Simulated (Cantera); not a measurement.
**Ignition delay**

Mixture: C₂H₄ : O₂ : N₂ = 1 : 2 : 7.52 (molar parts), equivalence ratio 1.5, at 500000 Pa, adiabatic and at constant volume. Ignition delay is the time to a rise of 400 K.

Computed with Cantera and GRI-Mech 3.0 (53 species, 325 reactions). GRI-Mech 3.0 was tuned for natural gas; its chemistry of ethylene as a main component is partial and can be far from experiment.

| T0 (K) | delay (ms) |
|---|---|
| 1300 | 0.0777 |
| 1400 | 0.0164 |
| 1500 | 0.00733 |
| 1600 | 0.00437 |
| 1700 | 0.00298 |
| 1800 | 0.00219 |
| 1900 | 0.00168 |

```json
{
  "apparent activation energy between 1700 and 1900 K": "77 kJ/mol"
}
```
